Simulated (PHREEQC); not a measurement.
Dissolve 0.0072 mol HCl, 0.0017 mol LiCl and 0.0013 mol Fe2(SO4)3 per kg of water at 25 °C. Closed to the air; pH follows from the charge balance.

Model: ion-association model, phreeqc.dat, run in PHREEQC.

Q: Give the saturation index SI = log(IAP/K) of Goethite (FeOOH), Fe(OH)3(a) (Fe(OH)3), Hematite (Fe2O3), before anything precipitates. Which could form?

A: Goethite +3.83; Fe(OH)3(a) -2.06; Hematite +9.68. Supersaturated: Goethite, Hematite. (pH 2.21.)
